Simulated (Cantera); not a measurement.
Input: 1 mol HMDSO, a varied amount of H₂O, 0.1 mol CO₂, at 1.33 mbar.

Cantera equilibrium calculation (NASA polynomials, part measured and part estimated; ideal gas, pure solids and liquids). Candidate condensed phases: C, C₆H₆, C₇H₈, C₈H₁₈, H₂O, Si, SiC, SiO₂; 123 gas species. The feed counts by its element totals alone. Mutual solubility and eutectic melting of coexisting phases are not modelled. The tables hold silica as quartz up to 1696 K and as liquid above; real silica turns to tridymite and cristobalite and melts near 1996 K. Rates play no part.

**Question.** What condenses at these points (T in K, n(H₂O) in mol): (1098, 7.6); (1298, 7.6); (1998, 0.61); (998, 7.6); (1998, 1.1); (1998, 7.6); (1098, 1.6)?

**Answer.** 
```csv
T (K),n(H₂O) in mol,condensed phases,Si condensed (%)
1098,7.6,C + SiO₂,100.0
1298,7.6,SiC + SiO₂,99.6
1998,0.61,C + SiC,98.0
998,7.6,C + SiO₂,100.0
1998,1.1,C + SiC,97.7
1998,7.6,gas only,0.0
1098,1.6,C + SiC + SiO₂,100.0
```
